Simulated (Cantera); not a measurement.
An isothermal, constant-pressure homogeneous reactor starts with C₂H₄ : O₂ : N₂ = 0.0054 : 0.02 : 1 (molar parts), equivalence ratio 0.81, at 1000 K and 10.0 bar. Integrator tolerance rtol = 1e-08.

Model: GRI-Mech 3.0 (53 species, 325 reactions), integrated in Cantera. GRI-Mech 3.0 was tuned for natural gas; its chemistry of ethylene as a main component is partial and can be far from experiment.

Question: What does this change do: C2H4 0.0054 to 0.052 parts?

Answer: 
```json
[
 {"quantity": "x(C₂H₄) at 50.0 s", "before": "<1e-12 (gas-phase equilibrium <1e-12)", "after": "0.0306 (gas-phase equilibrium 0.00535)"},
 {"quantity": "x(O₂) at 50.0 s", "before": "0.00372 (gas-phase equilibrium 0.00370)", "after": "<1e-12 (gas-phase equilibrium <1e-12)"},
 {"quantity": "x(C₂H₂) at 50.0 s", "before": "<1e-12 (gas-phase equilibrium <1e-12)", "after": "0.00280 (gas-phase equilibrium 0.000763)"},
 {"quantity": "x(OH) at 50.0 s", "before": "1.38e-9 (gas-phase equilibrium 7.67e-9)", "after": "4.71e-12 (gas-phase equilibrium <1e-12)"},
 {"quantity": "x(N₂O) at 50.0 s", "before": "1.57e-7 (gas-phase equilibrium 1.34e-9)", "after": "6.50e-10 (gas-phase equilibrium <1e-12)"},
 {"quantity": "x(CH₄) at 50.0 s", "before": "<1e-12 (gas-phase equilibrium <1e-12)", "after": "0.00503 (gas-phase equilibrium 0.0391)"}
]
```
GRI-Mech 3.0 stops at C3 and has no aromatics, soot or wall deposition, so with more carbon than oxygen in the feed, carbon stays in small species such as C2H2 where larger ones or solid carbon would form. The temperature is held fixed by assumption; the heat of reaction is taken as removed at once.
